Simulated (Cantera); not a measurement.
Cantera run, input and output.

```python
import numpy as np
import cantera as ct

gas = ct.Solution("gri30.yaml")
gas.TPX = 800, 100000, {'C2H6': 1, 'O2': 2.33, 'N2': 8.77}
inlet = ct.Reservoir(gas, clone=True)
gas.equilibrate("HP")  # start burning
reactor = ct.IdealGasConstPressureReactor(gas, energy="on", clone=False)
exhaust = ct.Reservoir(gas, clone=True)
tau = [0.29, 0.13, 0.058, 0.026, 0.012, 0.0053, 0.0024, 0.0011, 0.00048, 0.00022, 9.8e-05, 4.4e-05][0]
for a, b in ((inlet, reactor), (reactor, exhaust)):
    ct.MassFlowController(a, b, mdot=lambda t: reactor.mass / tau)
net = ct.ReactorNet([reactor])
show = ['C2H6', 'O2', 'N2O', 'CO2', 'H2O2']

rows = []
print(f"{'tau/s':>10s}{'T/K':>9s}" + "".join(f"{s:>11s}" for s in show))
for tau in [0.29, 0.13, 0.058, 0.026, 0.012, 0.0053, 0.0024, 0.0011, 0.00048, 0.00022, 9.8e-05, 4.4e-05]:
    net.initial_time = 0.0
    net.advance(30 * tau)
    before = gas.X
    net.advance(40 * tau)
    drift = np.max(np.abs(gas.X - before) / (gas.X + 1e-9))
    rows.append([gas.T, *gas[show].X, drift])
    print(f"{tau:10.3e}{gas.T:9.1f}" + "".join(f"{x:11.3e}" for x in gas[show].X))
```

Result:

```
     tau/s      T/K       C2H6         O2        N2O        CO2       H2O2
 2.900e-01   2313.2  8.048e-08  4.723e-05  1.148e-08  4.166e-02  4.885e-09
 1.300e-01   2309.1  1.742e-07  6.635e-05  1.415e-08  4.166e-02  6.020e-09
 5.800e-02   2303.0  3.726e-07  1.012e-04  1.843e-08  4.167e-02  7.930e-09
 2.600e-02   2294.5  7.816e-07  1.611e-04  2.481e-08  4.169e-02  1.081e-08
 1.200e-02   2284.4  1.583e-06  2.565e-04  3.375e-08  4.170e-02  1.457e-08
 5.300e-03   2272.3  3.345e-06  4.230e-04  4.807e-08  4.166e-02  1.956e-08
 2.400e-03   2260.1  7.013e-06  7.006e-04  7.038e-08  4.150e-02  2.551e-08
 1.100e-03   2247.5  1.491e-05  1.203e-03  1.051e-07  4.111e-02  3.364e-08
 4.800e-04   2230.8  3.462e-05  2.296e-03  1.516e-07  4.011e-02  4.992e-08
 2.200e-04   2204.0  8.126e-05  4.554e-03  1.633e-07  3.801e-02  8.921e-08
 9.800e-05   2140.5  2.311e-04  1.049e-02  9.111e-08  3.292e-02  2.370e-07
 4.400e-05    800.0  8.264e-02  1.926e-01 -5.730e-22 -1.084e-16 -2.958e-18
```

Model: GRI-Mech 3.0 (53 species, 325 reactions), integrated in Cantera.
